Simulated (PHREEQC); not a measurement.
PHREEQC input (ion-association model, phreeqc.dat):

```
SOLUTION 1
  temp 25
  units mol/kgw
  pH 7 charge
  Br 0.0048
  Cl 0.174
  Ca 0.087
END
```

Output (species under 1e-12 mol/kgw left out):

```
Initial solution 1.

-----------------------------Solution composition------------------------------

	Elements           Molality       Moles

	Br                4.800e-03   4.800e-03
	Ca                8.700e-02   8.700e-02
	Cl                1.740e-01   1.740e-01

----------------------------Description of solution----------------------------

                                       pH  =   2.423      Charge balance
                                       pe  =   4.000
    Specific Conductance (µS/cm,  25°C)  = 17832
                        Density (g/cm³)  =   1.00520
                               Volume (L)  =   1.00482
                        Activity of water  =   0.995
                 Ionic strength (mol/kgw)  =   2.658e-01
                       Mass of water (kg)  =   1.000e+00
                 Total alkalinity (eq/kg)  =  -4.800e-03
                       Temperature (°C)  =  25.00
                  Electrical balance (eq)  =   3.153e-11
 Percent error, 100*(Cat-|An|)/(Cat+|An|)  =   0.00
                               Iterations  =   8
                                  Total H  = 1.110172e+02
                                  Total O  = 5.550622e+01

----------------------------Distribution of species----------------------------

                                               Log       Log       Log    mole V
   Species          Molality    Activity  Molality  Activity     Gamma  cm³/mol

   H+              4.800e-03   3.776e-03    -2.319    -2.423    -0.104      0.00
   OH-             3.902e-12   2.668e-12   -11.409   -11.574    -0.165     -3.36
   H2O             5.551e+01   9.954e-01     1.744    -0.002     0.000     18.07
Br            4.800e-03
   Br-             4.800e-03   3.213e-03    -2.319    -2.493    -0.174     24.99
Ca            8.700e-02
   Ca+2            8.700e-02   2.593e-02    -1.060    -1.586    -0.526    -17.11
   CaOH+           1.540e-12   1.134e-12   -11.812   -11.945    -0.133     (0)
Cl            1.740e-01
   Cl-             1.740e-01   1.208e-01    -0.759    -0.918    -0.158     18.52

------------------------------Saturation indices-------------------------------

  Phase               SI** log IAP   log K(298 K,   1 atm)

  H2(g)           -12.89    -16.00   -3.10  H2
  H2O(g)           -1.50     -0.00    1.50  H2O
  O2(g)           -57.50    -60.39   -2.89  O2

**For a gas, SI = log10(fugacity). Fugacity = pressure * phi / 1 atm.
  For ideal gases, phi = 1.
```

No solid was allowed to form. Species that the database lacks are ignored. Rows of some solids may be left out of the saturation table. The pe isn't typed and stays at its default of 4, so the indices of metals, sulfur and redox gases mean little.
